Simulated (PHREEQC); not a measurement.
Part of a PHREEQC output (ion-association model, wateq4f.dat) (species under 1e-09 mol/kgw left out):

```
Initial solution 1.

-----------------------------Solution composition------------------------------

	Elements           Molality       Moles

	K                 1.340e-01   1.340e-01
	P                 6.700e-02   6.700e-02

----------------------------Description of solution----------------------------

                                       pH  =   9.077      Charge balance
                                       pe  =   4.000
                        Activity of water  =   0.997
                 Ionic strength (mol/kgw)  =   1.925e-01
                       Mass of water (kg)  =   1.000e+00
                 Total alkalinity (eq/kg)  =   6.700e-02
                       Temperature (°C)  =  45.00
                  Electrical balance (eq)  =   6.975e-13
 Percent error, 100*(Cat-|An|)/(Cat+|An|)  =   0.00
                               Iterations  =   9
                                  Total H  = 1.110796e+02
                                  Total O  = 5.577428e+01

----------------------------Distribution of species----------------------------

                                               Log       Log       Log    mole V
   Species          Molality    Activity  Molality  Activity     Gamma  cm³/mol

   OH-             6.664e-05   4.676e-05    -4.176    -4.330    -0.154     (0)
   H+              1.055e-09   8.373e-10    -8.977    -9.077    -0.101      0.00
   H2O             5.551e+01   9.967e-01     1.744    -0.001     0.000     18.19
K             1.340e-01
   K+              1.297e-01   9.159e-02    -0.887    -1.038    -0.151     (0)
   KHPO4-          4.342e-03   3.219e-03    -2.362    -2.492    -0.130     (0)
P             6.700e-02
   HPO4-2          6.213e-02   1.802e-02    -1.207    -1.744    -0.538     (0)
   KHPO4-          4.342e-03   3.219e-03    -2.362    -2.492    -0.130     (0)
   H2PO4-          2.952e-04   2.188e-04    -3.530    -3.660    -0.130     (0)
   PO4-3           2.286e-04   1.411e-05    -3.641    -4.850    -1.209     (0)

------------------------------Saturation indices-------------------------------

  Phase               SI** log IAP   log K(318 K,   1 atm)

  H2(g)           -26.15    -29.39   -3.23  H2
  H2O(g)           -1.03     -0.00    1.03  H2O
  O2(g)           -24.55    -27.56   -3.01  O2

**For a gas, SI = log10(fugacity). Fugacity = pressure * phi / 1 atm.
  For ideal gases, phi = 1.
```

Task: What share of the P does its main species hold, and what mean charge does dissolved P carry?

Result: HPO4-2 holds 93 % of the P; over all its species the charge per P is -1.93.

This is a speciation only: nothing precipitates in the calculation. Complexes and solids missing from the database can't appear. H3PO4, which wateq4f.dat lacks, is added to it with the constant of phreeqc.dat. Away from 25 °C the constants follow the database's enthalpies or fits; those with neither stay at their 25 °C values. Rows of some solids may be left out of the saturation table. The pe isn't typed and stays at its default of 4, so the indices of metals, sulfur and redox gases mean little. Solids whose constants lack an enthalpy keep their 25 °C log K in the table.
